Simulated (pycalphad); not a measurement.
Source of the numbers: pycalphad with the COST 507 light-alloy database (1999); pressure 1 atm. These are 1990s assessments: newer ones move some temperatures and phases. The system is extrapolated from its subsystems; higher-order compounds may be missing. Phase fractions are per mole of atoms.

Give the equilibrium state of Mg-0.24Cu-0.63Si-0.28Al (at.%) at 337 °C.


```
T = 610.00 K, P = 101325 Pa, N = 1 mol of atoms
G = -23638 J/mol, H = 7802 J/mol, S = 51.54 J/(mol K)  (SER reference)
chemical potentials (J/mol): Mg -23180, Cu -55340, Si -73820, Al -45272
phase             fraction      x(Mg)      x(Cu)      x(Si)      x(Al)
HCP_A3              0.9755     0.9985    2.7e-05   2.16e-08     0.0014
MG2SI               0.0189     0.6667       none     0.3333       none
LAVES_C15           0.0057     0.3340     0.4201   7.34e-05     0.2459
```

Give the equilibrium state of Mg-0.24Cu-0.63Si-0.28Al (at.%) at 617 °C.


```
T = 890.00 K, P = 101325 Pa, N = 1 mol of atoms
G = -39765 J/mol, H = 17118 J/mol, S = 63.91 J/(mol K)  (SER reference)
chemical potentials (J/mol): Mg -39289, Cu -88610, Si -81188, Al -72801
phase             fraction      x(Mg)      x(Cu)      x(Si)      x(Al)
HCP_A3              0.8848     0.9977    7.9e-05   1.97e-05     0.0022
LIQUID              0.1007     0.9538     0.0231     0.0144     0.0087
MG2SI               0.0145     0.6667       none     0.3333       none
```

Database names, with the compositions (at.%) that they take in these runs: MG2SI: Mg 67 Si 33; LAVES_C15: Cu 41-45 Mg 33 Al 21-26. HCP_A3 is hcp. An entry "none" or "no" means that the model of the phase leaves that element out.
